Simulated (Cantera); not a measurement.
Feed: 1 mol CuO, a varied amount of HF, 8.7 mol O2, held at 10.0 mbar.

Method: chemical equilibrium by Gibbs-energy minimisation in Cantera with the NASA 1993 tables (ideal gas, pure condensed phases). Candidate condensed phases: Cu, CuF2, CuO, Cu(OH)2, Cu2O, H2O; 27 gas species. Rates play no part.

Task: What condenses at these points (T in K, n(HF) in mol): (1123, 3.6); (1723, 35); (1823, 26); (1723, 8.1); (1323, 35); (1223, 22)?

Result: 
```csv
T (K),n(HF) in mol,condensed phases,Cu condensed (%)
1123,3.6,CuO,99.3
1723,35,gas only,0.0
1823,26,gas only,0.0
1723,8.1,gas only,0.0
1323,35,Cu2O,53.0
1223,22,Cu2O,88.9
```
